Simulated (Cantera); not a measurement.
Cantera with NASA thermochemical tables; ideal gases at 1 bar, condensed phases pure. Values are per mole of reaction as written; species without (g) are pure solids or liquids, kept so even where they would boil at 1 bar. VN, VO: taken at fixed stoichiometry.

Q: Between 775 and 975 K, where is each reaction favourable under standard conditions?
- 2 VN + O2(g) + 6 H(g) ⇌ 2 VO + 2 NH3(g)

A: 
- 2 VN + O2(g) + 6 H(g) ⇌ 2 VO + 2 NH3(g): ΔG° is -1422 kJ at 775 K and -1308 kJ at 975 K; it stays negative (K > 1). ΔH° is -1865 kJ and ΔS° -571 J/K at 975 K.
